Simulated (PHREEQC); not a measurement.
A solution holds 0.039 mol/kgw NH4HF2, 0.082 mol/kgw (NH4)2SiF6, 0.029 mol/kgw H3BO3 and 0.13 mol/kgw H2SO4, at 25 °C. Closed to the air; pH follows from the charge balance.

Equilibrium calculation in PHREEQC: ion-association model, wateq4f.dat.

Q: Give the saturation index SI = log(IAP/K) of SiO2(a) (SiO2), Chalcedony (SiO2), Quartz (SiO2), before anything precipitates. Which could form?

A: SiO2(a) +0.30; Chalcedony +1.14; Quartz +1.57. Supersaturated: SiO2(a), Chalcedony, Quartz. (pH 0.95.)

SiF6-2 is the database's only silicon fluoride. Real BF4- forms and hydrolyses slowly; the run takes it at equilibrium.
